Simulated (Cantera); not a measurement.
A perfectly stirred reactor is fed with C2H4 : O2 : N2 = 1 : 3.41 : 18.1 (molar parts), at 6.20 bar; it is adiabatic with a 350 K inlet, and is followed from long to short residence time, starting on the burning branch (τ in s: 0.24, 0.11, 0.046, 0.02, 0.0087, 0.0038, 0.0017, 0.00072, 0.00031, 0.00014, 6e-05).

Detailed kinetics in Cantera: GRI-Mech 3.0 (53 species, 325 reactions). GRI-Mech 3.0 was tuned for natural gas; its chemistry of ethylene as a main component is partial and can be far from experiment.

Problem. What does this change do: C2H4 1 to 1.4 parts?

Solution. 
```
quantity                                                                          before                                   after
------------------------------------------------  --------------------------------------  --------------------------------------
blow-out, bracketed by the residence times tried  burning at 60.0 µs, the shortest tried  burning at 60.0 µs, the shortest tried
x(C2H4) at τ = 0.240 s                                                           7.96e-7                                 1.47e-6
x(O2) at τ = 0.240 s                                                              0.0182                                 3.36e-5
x(CH2O) at τ = 0.240 s                                                           5.23e-8                                 3.52e-7
x(H2O) at τ = 0.240 s                                                             0.0884                                   0.102
x(C2H6) at τ = 0.240 s                                                            <1e-12                                2.92e-10
x(C2H4) at τ = 3.80 ms                                                           1.75e-5                                 1.99e-5
x(O2) at τ = 3.80 ms                                                              0.0196                                0.000478
x(CH2O) at τ = 3.80 ms                                                           1.47e-6                                 3.52e-6
x(H2O) at τ = 3.80 ms                                                             0.0871                                   0.101
x(C2H6) at τ = 3.80 ms                                                          9.70e-11                                 4.77e-9
```
